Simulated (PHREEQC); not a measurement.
Solution (20 °C): 1.4 mol/kgw LiI, 5.1e-05 mol/kgw H4SiO4 and 0.0044 mol/kgw LiCl. Closed to the air; pH follows from the charge balance.

All values are PHREEQC results (ion-association model, wateq4f.dat), not measurements.

Precipitation was switched off in this run.

Question: Predict the pH, activity of water.

Answer: pH 6.86; activity of water 0.952.

The ionic strength is past about 0.7 mol/kgw, beyond the range of this activity model, so the values are rough.
